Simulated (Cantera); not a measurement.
## Thermodynamics of silicon oxide and oxynitride deposition, feed Si2H6 + CO2 + H2

A closed system holds: 1 mol Si2H6, 7.9 mol CO2, a varied amount of H2, equilibrated at 0.000310 bar.

Cantera equilibrium calculation (NASA polynomials, part measured and part estimated; ideal gas, pure solids and liquids). Candidate condensed phases: C, C6H6, C7H8, C8H18, H2O, Si, SiC, SiO2; 123 gas species. The feed counts by its element totals alone. The tables hold silica as quartz up to 1696 K and as liquid above; real silica turns to tridymite and cristobalite and melts near 1996 K. Rates play no part.

Stable condensed phases:

```
T in K \ n(H2) in mol
         0.62    1  1.7  2.7  4.5  7.3   12   20
   2073     A    A    A    A    A    A    A    A
   2023     B    B    A    A    A    A    A    A
   1973     B    B    B    B    A    A    A    A
   1923     B    B    B    B    B    B    A    A
   1873     B    B    B    B    B    B    B    A
   1823     B    B    B    B    B    B    B    B
   1773     B    B    B    B    B    B    B    B
   1723     B    B    B    B    B    B    B    B
   1673     B    B    B    B    B    B    B    B
   1623     B    B    B    B    B    B    B    B
   1573     B    B    B    B    B    B    B    B
   1523     B    B    B    B    B    B    B    B
   1473     B    B    B    B    B    B    B    B
```

A: gas only; B: SiO2.
